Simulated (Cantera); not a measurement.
**FeS₂ + O₂ + N₂ (roasting and sulfation)**

Input: 1 mol FeS₂, 2.3 mol O₂, 0.96 mol N₂.

Cantera equilibrium calculation (NASA polynomials, part measured and part estimated; ideal gas, pure solids and liquids). Candidate condensed phases: Fe, FeO, FeS, FeSO₄, FeS₂, Fe₂O₃, Fe₂(SO₄)₃, Fe₃O₄, S; 19 gas species. Mutual solubility and eutectic melting of coexisting phases are not modelled. The tables' stoichiometric FeO is somewhat more stable than real wüstite, so its field is too wide. FeO, FeS: taken at fixed stoichiometry. Kinetics and transport are ignored.

Stable condensed phases:

```
T in K \ P in Pa
            1000    2600    6700   17000   45000  120000  300000  770000 2000000
   1875        A       A       A       A       A       A       A       A       A
   1775        A       A       A       A       A       A       A       A       A
   1675        A       A       A       A       A       A       A       A       A
   1575        A       A       A       A       A       A       A       A       B
   1475        A       A       A       A       A       A       B       B       B
   1375        A       A       A       C       D       B       B       B       B
   1275        C       D       D       D       B       B       B       B       B
   1175        D       D       B       B       B       B       B       B       B
   1075        B       B       B       B       B       B       B       B       B
    975        B       B       B       B       B       B       B       B       B
    875        B       B       B       B       E       E       E       E       E
```

A: FeO; B: FeS + Fe₃O₄; C: FeO + Fe₃O₄; D: Fe₃O₄; E: FeS₂ + Fe₃O₄.
